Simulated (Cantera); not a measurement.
An adiabatic, constant-pressure homogeneous reactor starts with C2H4 : O2 : N2 = 1 : 1.2 : 4.51 (molar parts), at 1750 K and 8.20 bar. Integrator tolerance rtol = 1e-08.

Model: GRI-Mech 3.0 (53 species, 325 reactions), integrated in Cantera. GRI-Mech 3.0 was tuned for natural gas; its chemistry of ethylene as a main component is partial and can be far from experiment.

Task: What does this change do: initial temperature 1750 to 1300 K?

Result: 
| quantity | before | after |
|---|---|---|
| time of steepest temperature rise | 1.54 µs | 85.5 µs |
| temperature at 1.00 s | 2833 K | 2468 K |
| equilibrium temperature | 2833 K | 2468 K |
| x(C2H4) at 1.00 s | <1e-12 (gas-phase equilibrium <1e-12) | <1e-12 (gas-phase equilibrium <1e-12) |
| x(O2) at 1.00 s | 3.27e-6 (gas-phase equilibrium 3.27e-6) | 1.31e-7 (gas-phase equilibrium 1.31e-7) |
| x(H2O2) at 1.00 s | 2.68e-9 (gas-phase equilibrium 2.68e-9) | 2.67e-10 (gas-phase equilibrium 2.67e-10) |
| x(C2H6) at 1.00 s | <1e-12 (gas-phase equilibrium <1e-12) | <1e-12 (gas-phase equilibrium <1e-12) |
| x(HO2) at 1.00 s | 8.03e-9 (gas-phase equilibrium 8.03e-9) | 3.08e-10 (gas-phase equilibrium 3.08e-10) |

Task: What does this change do: pressure from 8.20 bar to 10.0 bar?

Result: 
```csv
quantity,before,after
time of steepest temperature rise,1.54 µs,1.31 µs
temperature at 1.00 s,2833 K,2840 K
equilibrium temperature,2833 K,2840 K
x(C2H4) at 1.00 s,<1e-12 (gas-phase equilibrium <1e-12),<1e-12 (gas-phase equilibrium <1e-12)
x(O2) at 1.00 s,3.27e-6 (gas-phase equilibrium 3.27e-6),2.82e-6 (gas-phase equilibrium 2.82e-6)
x(H2O2) at 1.00 s,2.68e-9 (gas-phase equilibrium 2.68e-9),2.78e-9 (gas-phase equilibrium 2.78e-9)
x(C2H6) at 1.00 s,<1e-12 (gas-phase equilibrium <1e-12),<1e-12 (gas-phase equilibrium <1e-12)
x(HO2) at 1.00 s,8.03e-9 (gas-phase equilibrium 8.03e-9),7.67e-9 (gas-phase equilibrium 7.67e-9)
```
